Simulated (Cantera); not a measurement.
A freely propagating, adiabatic, planar premixed flame of 8.39 % CH4, 0.512 % H2, 18.7 % O2, 70.4 % N2, 2.01 % CO2, equivalence ratio 0.91, unburnt at 500 K and 1.50 bar; mixture-averaged transport, grid criteria slope 0.08 and curve 0.16, no radiation.

Computed with Cantera and GRI-Mech 3.0 (53 species, 325 reactions). Burning velocities carry a grid error of a few per cent, more on coarse grids.

x: mole fraction of selected species; z is measured from the peak of heat release.

```csv
z (mm),T (K),u (m/s),x CH4,x H2,x O2,x CH2CO,x H2O2,x CO
-0.883,500,0.681,0.0838,0.00555,0.187,<1e-8,1.56e-8,2.91e-6
-0.588,502,0.685,0.0836,0.00640,0.187,<1e-8,2.13e-7,4.01e-5
-0.441,510,0.697,0.0829,0.00744,0.186,7.48e-8,1.06e-6,0.000204
-0.294,567,0.777,0.0791,0.00949,0.182,1.10e-6,6.91e-6,0.00153
-0.147,929,1.29,0.0569,0.0129,0.151,2.16e-5,2.53e-5,0.0123
-0.0736,?,1.84,?,0.0146,?,?,?,?
0,1704,2.39,0.00729,0.0140,0.0678,8.54e-5,1.49e-6,0.0407
0.0736,1862,2.61,0.000431,0.0100,0.0426,1.16e-5,5.36e-7,0.0375
0.147,1918,2.67,1.23e-5,0.00810,0.0346,4.10e-7,4.47e-7,0.0293
0.294,1986,2.75,2.35e-8,0.00719,0.0298,<1e-8,3.50e-7,0.0213
0.588,2064,2.85,<1e-8,0.00578,0.0264,<1e-8,2.50e-7,0.0161
1.18,2136,2.93,<1e-8,?,?,<1e-8,?,?
2.35,2188,2.99,<1e-8,0.00263,0.0211,<1e-8,1.32e-7,0.00812
```

### Question
Some entries are withheld; supply them.

### Answer

- -0.0736, T (K): 1322
- -0.0736, x CH4: 0.0317
- -0.0736, x O2: 0.113
- -0.0736, x CH2CO: 7.28e-5
- -0.0736, x H2O2: 1.63e-5
- -0.0736, x CO: 0.0267
- 1.18, x H2: 0.00402
- 1.18, x O2: 0.0234
- 1.18, x H2O2: 1.75e-7
- 1.18, x CO: 0.0118
